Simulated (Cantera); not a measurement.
Si + O2 + H2 (thermal oxidation and active oxidation of silicon)

Input: 1 mol Si, 0.073 mol O2, 3.5 mol H2.

Equilibrium computed with Cantera from the NASA thermochemical tables; the gas is ideal and each condensed phase is pure. Candidate condensed phases: H2O, Si, SiO2; 18 gas species. Each liquid is taken as pure. Mutual solubility and eutectic melting of coexisting phases are not modelled. The tables hold silica as quartz up to 1696 K and as liquid above; real silica turns to tridymite and cristobalite and melts near 1996 K. Kinetics and transport are ignored.

Stable condensed phases:

```
T in K \ P in Pa
            0.10    0.75     5.6      42     320    2400   18000  130000 1000000
   1823        A       A       B       B       B       B       B       B       C
   1748        A       A       B       B       B       B       B       C       C
   1673        A       B       B       B       B       B       B       C       C
   1598        B       B       B       B       B       B       C       C       C
   1523        B       B       B       B       B       C       C       C       C
   1448        B       B       B       B       B       C       C       C       C
   1373        B       B       B       B       C       C       C       C       C
   1298        B       B       B       C       C       C       C       C       C
   1223        B       B       C       C       C       C       C       C       C
   1148        B       C       C       C       C       C       C       C       C
   1073        C       C       C       C       C       C       C       C       C
    998        C       C       C       C       C       C       C       C       C
```

A: gas only; B: Si; C: Si + SiO2.
